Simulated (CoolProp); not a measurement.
The fluid at 402.21 K and 0.00593 MPa expands adiabatically to 0.00367 MPa with isentropic efficiency 0.9. The same conditions are run with several fluids, on thermodynamics alone (safety and materials aside).

Values from CoolProp's reference Helmholtz-energy equation of state of each fluid (decamethylcyclopentasiloxane (D5): Thol 2019; methanol: de Reuck 1993; R1234ze(E): Thol 2016; R22: Kamei 1995; cyclopentane: Gedanitz 2015).

```
fluid                              work (kJ/kg)  final temperature (K)  final density (kg/m³)
---------------------------------  ------------  ---------------------  ---------------------
decamethylcyclopentasiloxane (D5)           [?]                    [?]                  0.412
methanol                                    [?]                    [?]                 0.0378
R1234ze(E)                                  [?]                  390.0                    [?]
R22                                        16.2                  380.7                    [?]
cyclopentane                               20.2                  390.1                    [?]
```

Some entries are withheld; supply them.


- decamethylcyclopentasiloxane (D5), work (kJ/kg): 3.85
- decamethylcyclopentasiloxane (D5), final temperature (K): 399.6
- methanol, work (kJ/kg): 43.3
- methanol, final temperature (K): 374.8
- R1234ze(E), work (kJ/kg): 12.4
- R1234ze(E), final density (kg/m³): 0.129
- R22, final density (kg/m³): 0.100
- cyclopentane, final density (kg/m³): 0.0794
